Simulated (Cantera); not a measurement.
Mixture: C2H4 : O2 : N2 = 1 : 6.82 : 25.6 (molar parts), at 3750 Torr, adiabatic and at constant pressure. Ignition delay is the time to a rise of 400 K.

Model: GRI-Mech 3.0 (53 species, 325 reactions), integrated in Cantera. GRI-Mech 3.0 was tuned for natural gas; its chemistry of ethylene as a main component is partial and can be far from experiment.

Problem. Predict: delay at 1148 K; delay at 1298 K; delay at 1448 K; delay at 1598 K; apparent activation energy between 1523 and 1673 K.

Solution. 
```
Property                                               Result
--------------------------------------------------  ---------
delay at 1148 K                                       2.58 ms
delay at 1298 K                                       76.2 µs
delay at 1448 K                                       16.0 µs
delay at 1598 K                                       7.51 µs
apparent activation energy between 1523 and 1673 K  87 kJ/mol
```
